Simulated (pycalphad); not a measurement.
Source of the numbers: pycalphad with the COST 507 light-alloy database (1999); pressure 1 atm. The data set is of 1999 and partly superseded. Phase fractions are per mole of atoms.

Give the equilibrium state of Al-45N (at.%) at 1200 K.


```
T = 1200.00 K, P = 101325 Pa, N = 1 mol of atoms
G = -173629 J/mol, H = -121352 J/mol, S = 43.56 J/(mol K)  (SER reference)
chemical potentials (J/mol): Al -58001, N -314951
phase             fraction      x(Al)       x(N)
ALN                 0.8999     0.5000     0.5000
LIQUID              0.1001     0.9995   0.000465
```

Give the equilibrium state of Al-45N (at.%) at 600 K.

ALN, fraction 0.900, with 50.0 N at.%; fcc, fraction 0.100, with <0.01 N at.%.

Database names, with the compositions (at.%) that they take in these runs: ALN: Al 50 N 50.
